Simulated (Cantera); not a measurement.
Cantera run, input and output.

```python
import numpy as np
import cantera as ct

gas = ct.Solution("gri30.yaml")
gas.TPX = 300, 360000, {'C2H4': 1, 'O2': 2.31, 'N2': 8.68}
inlet = ct.Reservoir(gas, clone=True)
gas.equilibrate("HP")  # start burning
reactor = ct.IdealGasConstPressureReactor(gas, energy="on", clone=False)
exhaust = ct.Reservoir(gas, clone=True)
tau = [0.45, 0.19, 0.08, 0.034, 0.014, 0.0061, 0.0026, 0.0011, 0.00046, 0.0002, 8.3e-05][0]
for a, b in ((inlet, reactor), (reactor, exhaust)):
    ct.MassFlowController(a, b, mdot=lambda t: reactor.mass / tau)
net = ct.ReactorNet([reactor])
show = ['C2H4', 'O2', 'CO2', 'CH2CO', 'HO2', 'C2H', 'H2O']

rows = []
print(f"{'tau/s':>10s}{'T/K':>9s}" + "".join(f"{s:>11s}" for s in show))
for tau in [0.45, 0.19, 0.08, 0.034, 0.014, 0.0061, 0.0026, 0.0011, 0.00046, 0.0002, 8.3e-05]:
    net.initial_time = 0.0
    net.advance(30 * tau)
    before = gas.X
    net.advance(40 * tau)
    drift = np.max(np.abs(gas.X - before) / (gas.X + 1e-9))
    rows.append([gas.T, *gas[show].X, drift])
    print(f"{tau:10.3e}{gas.T:9.1f}" + "".join(f"{x:11.3e}" for x in gas[show].X))
```

Output:

```
     tau/s      T/K       C2H4         O2        CO2      CH2CO        HO2        C2H        H2O
 4.500e-01   2325.4  2.070e-07  5.334e-05  7.435e-02  6.042e-08  2.828e-08  8.182e-09  1.308e-01
 1.900e-01   2324.2  4.642e-07  6.725e-05  7.432e-02  1.346e-07  3.465e-08  1.829e-08  1.307e-01
 8.000e-02   2321.7  9.978e-07  9.633e-05  7.426e-02  2.851e-07  4.903e-08  3.907e-08  1.306e-01
 3.400e-02   2317.5  2.012e-06  1.528e-04  7.416e-02  5.576e-07  8.017e-08  7.799e-08  1.303e-01
 1.400e-02   2310.5  3.943e-06  2.634e-04  7.398e-02  1.032e-06  1.496e-07  1.501e-07  1.297e-01
 6.100e-03   2300.4  7.146e-06  4.504e-04  7.370e-02  1.730e-06  2.806e-07  2.652e-07  1.290e-01
 2.600e-03   2285.4  1.296e-05  7.834e-04  7.322e-02  2.855e-06  5.324e-07  4.621e-07  1.279e-01
 1.100e-03   2263.8  2.370e-05  1.350e-03  7.244e-02  4.798e-06  9.810e-07  7.966e-07  1.264e-01
 4.600e-04   2233.8  4.473e-05  2.284e-03  7.120e-02  8.636e-06  1.748e-06  1.377e-06  1.245e-01
 2.000e-04   2196.5  8.568e-05  3.688e-03  6.938e-02  1.654e-05  2.957e-06  2.335e-06  1.223e-01
 8.300e-05   2146.3  1.837e-04  6.113e-03  6.625e-02  3.662e-05  5.240e-06  4.123e-06  1.198e-01
```

Detailed kinetics in Cantera: GRI-Mech 3.0 (53 species, 325 reactions). GRI-Mech 3.0 was tuned for natural gas; its chemistry of ethylene as a main component is partial and can be far from experiment.
